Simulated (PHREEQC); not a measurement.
PHREEQC input (ion-association model, wateq4f.dat):

```
SOLUTION 1
  temp 25
  units mol/kgw
  pH 7 charge
  Cl 0.0416
  S(6) 0.00099
  Cu(2) 0.00099
  K 0.0046
END
```

Output (species under 1e-10 mol/kgw left out):

```
Initial solution 1.

-----------------------------Solution composition------------------------------

	Elements           Molality       Moles

	Cl                4.160e-02   4.160e-02
	Cu(2)             9.900e-04   9.900e-04
	K                 4.600e-03   4.600e-03
	S(6)              9.900e-04   9.900e-04

----------------------------Description of solution----------------------------

                                       pH  =   1.505      Charge balance
                                       pe  =   4.000
                        Activity of water  =   0.999
                 Ionic strength (mol/kgw)  =   4.415e-02
                       Mass of water (kg)  =   1.000e+00
                 Total alkalinity (eq/kg)  =  -3.700e-02
                       Temperature (°C)  =  25.00
                  Electrical balance (eq)  =   2.414e-12
 Percent error, 100*(Cat-|An|)/(Cat+|An|)  =   0.00
                               Iterations  =   9
                                  Total H  = 1.110494e+02
                                  Total O  = 5.551018e+01

----------------------------Distribution of species----------------------------

                                               Log       Log       Log    mole V
   Species          Molality    Activity  Molality  Activity     Gamma  cm³/mol

   H+              3.638e-02   3.125e-02    -1.439    -1.505    -0.066      0.00
   H2O             5.551e+01   9.986e-01     1.744    -0.001     0.000     18.07
Cl            4.160e-02
   Cl-             4.155e-02   3.411e-02    -1.381    -1.467    -0.086     (0)
   CuCl+           5.113e-05   4.214e-05    -4.291    -4.375    -0.084     (0)
   CuCl2           7.642e-07   7.720e-07    -6.117    -6.112     0.004     (0)
   CuCl3-          1.134e-10   9.344e-11    -9.946   -10.029    -0.084     (0)
Cu(2)         9.900e-04
   Cu+2            9.225e-04   4.590e-04    -3.035    -3.338    -0.303     (0)
   CuCl+           5.113e-05   4.214e-05    -4.291    -4.375    -0.084     (0)
   CuSO4           1.561e-05   1.577e-05    -4.807    -4.802     0.004     (0)
   CuCl2           7.642e-07   7.720e-07    -6.117    -6.112     0.004     (0)
   CuOH+           1.780e-10   1.467e-10    -9.750    -9.834    -0.084     (0)
   CuCl3-          1.134e-10   9.344e-11    -9.946   -10.029    -0.084     (0)
K             4.600e-03
   K+              4.595e-03   3.772e-03    -2.338    -2.423    -0.086     (0)
   KSO4-           5.339e-06   4.460e-06    -5.273    -5.351    -0.078     (0)
S(6)          9.900e-04
   HSO4-           6.171e-04   5.112e-04    -3.210    -3.291    -0.082     (0)
   SO4-2           3.519e-04   1.683e-04    -3.454    -3.774    -0.320     (0)
   CuSO4           1.561e-05   1.577e-05    -4.807    -4.802     0.004     (0)
   KSO4-           5.339e-06   4.460e-06    -5.273    -5.351    -0.078     (0)

------------------------------Saturation indices-------------------------------

  Phase               SI** log IAP   log K(298 K,   1 atm)

  Antlerite       -16.06     -7.77    8.29  Cu3(OH)4SO4
  Atacamite       -10.97     -3.63    7.34  Cu2(OH)3Cl
  Brochantite     -23.44     -8.10   15.34  Cu4(OH)6SO4
  Chalcanthite     -4.48     -7.12   -2.64  CuSO4:5H2O
  Cu(OH)2          -8.97     -0.33    8.64  Cu(OH)2
  CuOCuSO4        -18.97     -7.44   11.53  CuO:CuSO4
  CuSO4           -10.12     -7.11    3.01  CuSO4
  H2(g)           -11.01    -14.16   -3.15  H2
  H2O(g)           -1.51     -0.00    1.51  H2O
  Langite         -24.89     -8.10   16.79  Cu4(OH)6SO4:H2O
  Melanothallite  -10.00     -6.27    3.73  CuCl2
  O2(g)           -61.17    -64.06   -2.89  O2
  Tenorite         -7.95     -0.33    7.62  CuO

**For a gas, SI = log10(fugacity). Fugacity = pressure * phi / 1 atm.
  For ideal gases, phi = 1.
```

This is a speciation only: nothing precipitates in the calculation. Species that the database lacks are ignored. Rows of some solids may be left out of the saturation table. The pe isn't typed and stays at its default of 4, so the indices of metals, sulfur and redox gases mean little.
